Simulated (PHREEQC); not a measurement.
0.027 g of hydrous ferric oxide (600 m²/g; 0.2 weak and 0.005 strong sites per Fe, Dzombak-Morel constants, diffuse double layer) in 1 kg of water with 0.05 mol/kgw of an inert sodium salt and 0.00063 mmol/kgw NaAsO2, at 25 °C; the pH is set by adding NaOH or the inert anion's acid. No oxygen is let in. The system is closed to CO2. Nothing may precipitate in this run.

The numbers come from PHREEQC with the ion-association model, wateq4f.dat.

Q: Predict As sorbed (%), surface charge σ (C/m²), surface potential ψ (mV) at pH = 4, 4.75, 5.88, 6.25, 7.75.

A: 
| pH | As sorbed (%) | surface charge σ (C/m²) | surface potential ψ (mV) |
|---|---|---|---|
| 4 | 76.1 | 0.292 | 159 |
| 4.75 | 86.8 | 0.208 | 142 |
| 5.88 | 91.2 | 0.097 | 104 |
| 6.25 | 91.7 | 0.072 | 89 |
| 7.75 | 92.0 | 0.010 | 18 |
